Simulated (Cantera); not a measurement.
**Premixed flame**

A freely propagating, adiabatic, planar premixed flame of 9.83 % CH₄, 2.46 % H₂, 14.9 % O₂, 72.8 % N₂, unburnt at 625 K and 0.780 bar; mixture-averaged transport, grid criteria slope 0.08 and curve 0.16, no radiation.

Detailed kinetics in Cantera: GRI-Mech 3.0 (53 species, 325 reactions). Burning velocities carry a grid error of a few per cent, more on coarse grids.

| z (mm) | T (K) | u (m/s) | x CH₄ | x H₂ | x O₂ | x CH₂O | x CO₂ | x H₂O₂ |
|---|---|---|---|---|---|---|---|---|
| -2.25 | 626 | 0.616 | 0.0981 | 0.0266 | 0.149 | 2.33e-7 | 5.18e-7 | 1.73e-8 |
| -1.50 | 632 | 0.624 | 0.0973 | 0.0297 | 0.148 | 3.77e-6 | 9.10e-6 | 1.99e-7 |
| -1.13 | 652 | 0.646 | 0.0956 | 0.0331 | 0.147 | 2.22e-5 | 5.82e-5 | 8.91e-7 |
| -0.751 | 752 | 0.751 | 0.0882 | 0.0390 | 0.139 | 0.000162 | 0.000514 | 3.96e-6 |
| -0.375 | 1131 | 1.15 | 0.0601 | 0.0476 | 0.105 | 0.000704 | 0.00398 | 8.25e-6 |
| -0.188 | 1462 | 1.50 | 0.0338 | 0.0521 | 0.0689 | 0.000775 | 0.00902 | 3.56e-6 |
| 0 | 1764 | 1.83 | 0.0101 | 0.0542 | 0.0304 | 0.000386 | 0.0165 | 7.70e-7 |
| 0.188 | 1911 | 1.98 | 0.00163 | 0.0531 | 0.00914 | 0.000106 | 0.0236 | 1.58e-7 |
| 0.375 | 1955 | 2.03 | 0.000246 | 0.0526 | 0.00245 | 2.22e-5 | 0.0286 | 4.41e-8 |
| 0.751 | 1973 | 2.04 | 1.04e-5 | 0.0535 | 0.000282 | 1.21e-6 | 0.0334 | 2.07e-8 |
| 1.50 | 1984 | 2.05 | 2.16e-7 | 0.0546 | 9.58e-5 | 2.83e-8 | 0.0355 | 1.50e-8 |
| 3.00 | 1994 | 2.06 | <1e-8 | 0.0550 | 5.83e-5 | <1e-8 | 0.0356 | 1.01e-8 |
| 6.01 | 2005 | 2.07 | <1e-8 | 0.0553 | 2.85e-5 | <1e-8 | 0.0355 | <1e-8 |
x: mole fraction of selected species; z is measured from the peak of heat release.

- laminar burning velocity = 61.4 cm/s
- thermal thickness = 0.751 mm
- peak x(CH₂O) = 0.000813
- peak x(H₂O₂) = 8.30e-6
- grid points = 144
